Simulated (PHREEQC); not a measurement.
Part of a PHREEQC output (ion-association model, phreeqc.dat) (species under 1e-09 mol/kgw left out):

```
Initial solution 1.

-----------------------------Solution composition------------------------------

	Elements           Molality       Moles

	B                 5.600e-03   5.600e-03
	Cl                5.200e-04   5.200e-04
	K                 3.120e-03   3.120e-03
	Na                7.880e-02   7.880e-02
	S(6)              7.600e-02   7.600e-02

----------------------------Description of solution----------------------------

                                       pH  =   1.668      Charge balance
                                       pe  =   4.000
    Specific Conductance (µS/cm,  49°C)  = 24898
                        Density (g/cm³)  =   0.99543
                               Volume (L)  =   1.01430
                        Activity of water  =   0.997
                 Ionic strength (mol/kgw)  =   1.322e-01
                       Mass of water (kg)  =   1.000e+00
                 Total alkalinity (eq/kg)  =  -7.060e-02
                       Temperature (°C)  =  49.00
                  Electrical balance (eq)  =  -2.445e-12
 Percent error, 100*(Cat-|An|)/(Cat+|An|)  =  -0.00
                               Iterations  =   9
                                  Total H  = 1.110998e+02
                                  Total O  = 5.582702e+01

----------------------------Distribution of species----------------------------

                                               Log       Log       Log    mole V
   Species          Molality    Activity  Molality  Activity     Gamma  cm³/mol

   H+              2.658e-02   2.146e-02    -1.575    -1.668    -0.093      0.00
   H2O             5.551e+01   9.968e-01     1.744    -0.001     0.000     18.23
B             5.600e-03
   H3BO3           5.600e-03   5.773e-03    -2.252    -2.239     0.013     40.62
Cl            5.200e-04
   Cl-             5.200e-04   3.832e-04    -3.284    -3.417    -0.133     18.62
K             3.120e-03
   K+              2.863e-03   2.101e-03    -2.543    -2.678    -0.134      9.87
   KSO4-           2.574e-04   1.964e-04    -3.589    -3.707    -0.117     34.73
Na            7.880e-02
   Na+             7.491e-02   5.695e-02    -1.125    -1.245    -0.119     -0.14
   NaSO4-          3.888e-03   2.968e-03    -2.410    -2.528    -0.117     15.67
S(6)          7.600e-02
   HSO4-           4.402e-02   3.331e-02    -1.356    -1.477    -0.121     41.62
   SO4-2           2.784e-02   9.031e-03    -1.555    -2.044    -0.489     17.62
   NaSO4-          3.888e-03   2.968e-03    -2.410    -2.528    -0.117     15.67
   KSO4-           2.574e-04   1.964e-04    -3.589    -3.707    -0.117     34.73

------------------------------Saturation indices-------------------------------

  Phase               SI** log IAP   log K(322 K,   1 atm)

  H2(g)           -11.45    -14.58   -3.14  H2
  H2O(g)           -0.94     -0.00    0.94  H2O
  Halite           -6.25     -4.66    1.59  NaCl
  O2(g)           -53.02    -56.05   -3.03  O2
  Sylvite          -7.11     -6.09    1.01  KCl

**For a gas, SI = log10(fugacity). Fugacity = pressure * phi / 1 atm.
  For ideal gases, phi = 1.
```

Task: What share of the S does its main species hold, and what mean charge does dissolved S carry?

Result: HSO4- holds 58 % of the S; over all its species the charge per S is -1.37.

No solid was allowed to form. Constants without temperature data keep their 25 °C values here. Rows of some solids may be left out of the saturation table. The pe isn't typed and stays at its default of 4, so the indices of metals, sulfur and redox gases mean little. Solids whose constants lack an enthalpy keep their 25 °C log K in the table.
